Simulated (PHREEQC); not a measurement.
Part of a PHREEQC output (ion-association model, phreeqc.dat) (species under 1e-09 mol/kgw left out):

```
Initial solution 1.

-----------------------------Solution composition------------------------------

	Elements           Molality       Moles

	Cl                2.500e-03   2.500e-03
	Cu(2)             1.300e-01   1.300e-01
	K                 2.500e-03   2.500e-03
	N(5)              1.500e-04   1.500e-04
	S(6)              1.300e-01   1.300e-01

----------------------------Description of solution----------------------------

                                       pH  =   4.262      Charge balance
                                       pe  =   4.000
    Specific Conductance (µS/cm,  25°C)  = 10677
                        Density (g/cm³)  =   1.01760
                               Volume (L)  =   1.00329
                        Activity of water  =   0.997
                 Ionic strength (mol/kgw)  =   2.627e-01
                       Mass of water (kg)  =   1.000e+00
                 Total alkalinity (eq/kg)  =  -1.500e-04
                       Temperature (°C)  =  25.00
                  Electrical balance (eq)  =  -1.296e-14
 Percent error, 100*(Cat-|An|)/(Cat+|An|)  =  -0.00
                               Iterations  =  12
                                  Total H  = 1.110127e+02
                                  Total O  = 5.602671e+01

----------------------------Distribution of species----------------------------

                                               Log       Log       Log    mole V
   Species          Molality    Activity  Molality  Activity     Gamma  cm³/mol

   H+              6.956e-05   5.475e-05    -4.158    -4.262    -0.104      0.00
   H2O             5.551e+01   9.966e-01     1.744    -0.001     0.000     18.07
Cl            2.500e-03
   Cl-             2.375e-03   1.651e-03    -2.624    -2.782    -0.158     18.52
   CuCl+           1.252e-04   8.735e-05    -3.903    -4.059    -0.156      1.25
   CuCl2           7.291e-08   7.746e-08    -7.137    -7.111     0.026     31.02
Cu(2)         1.300e-01
   Cu+2            6.510e-02   1.965e-02    -1.186    -1.707    -0.520    -25.67
   CuSO4           6.473e-02   6.877e-02    -1.189    -1.163     0.026     13.09
   CuCl+           1.252e-04   8.735e-05    -3.903    -4.059    -0.156      1.25
   Cu2(OH)2+2      1.900e-05   5.599e-06    -4.721    -5.252    -0.531     (0)
   CuOH+           5.126e-06   3.577e-06    -5.290    -5.446    -0.156     (0)
   Cu(OH)2         1.280e-07   1.360e-07    -6.893    -6.866     0.026     (0)
   CuCl2           7.291e-08   7.746e-08    -7.137    -7.111     0.026     31.02
K             2.500e-03
   K+              2.244e-03   1.551e-03    -2.649    -2.810    -0.161      9.39
   KSO4-           2.559e-04   1.867e-04    -3.592    -3.729    -0.137     34.56
N(5)          1.500e-04
   NO3-            1.500e-04   1.006e-04    -3.824    -3.998    -0.174     29.97
S(6)          1.300e-01
   SO4-2           6.489e-02   1.714e-02    -1.188    -1.766    -0.578     16.33
   CuSO4           6.473e-02   6.877e-02    -1.189    -1.163     0.026     13.09
   KSO4-           2.559e-04   1.867e-04    -3.592    -3.729    -0.137     34.56
   HSO4-           1.238e-04   9.123e-05    -3.907    -4.040    -0.133     40.71

------------------------------Saturation indices-------------------------------

  Phase               SI** log IAP   log K(298 K,   1 atm)

  H2(g)           -16.57    -19.67   -3.10  H2
  H2O(g)           -1.50     -0.00    1.50  H2O
  O2(g)           -50.14    -53.04   -2.89  O2
  Sylvite          -6.49     -5.59    0.90  KCl

**For a gas, SI = log10(fugacity). Fugacity = pressure * phi / 1 atm.
  For ideal gases, phi = 1.
```

What share of the S does its main species hold, and what mean charge does dissolved S carry?

SO4-2 holds 50 % of the S; over all its species the charge per S is -1.00.

Precipitation was switched off in this run. Rows of some solids may be left out of the saturation table. The pe isn't typed and stays at its default of 4, so the indices of metals, sulfur and redox gases mean little.
